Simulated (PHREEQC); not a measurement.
Predominance of Ca at 25 °C: total Ca 7e-05 mol/kgw, in an inert sodium salt; pH is set by adding NaOH or an inert acid, and the ionic strength runs from 0.10 to 0.52 mol/kgw over the map. No CO2 enters from the air. The second axis is log10 of total P in mol/kgw; Ca is present as Ca, under 0.21 atm of O2. Solids allowed: Portlandite, Hydroxyapatite. Others were left out.  Each point names the form that holds most of the Ca.

All values are PHREEQC results (ion-association model, wateq4f.dat), not measurements.

At log total P = -2.03, how does the predominant form change with pH (grid from 2 to 12, step 0.62)?

Ca+2 at pH 2 to 7; Hydroxyapatite (solid) at pH 7.62 to 12.

Phases and species missing from the database can't appear, and slow reactions may keep a real system off this map. H3PO4, which wateq4f.dat lacks, is added to it with the constant of phreeqc.dat.
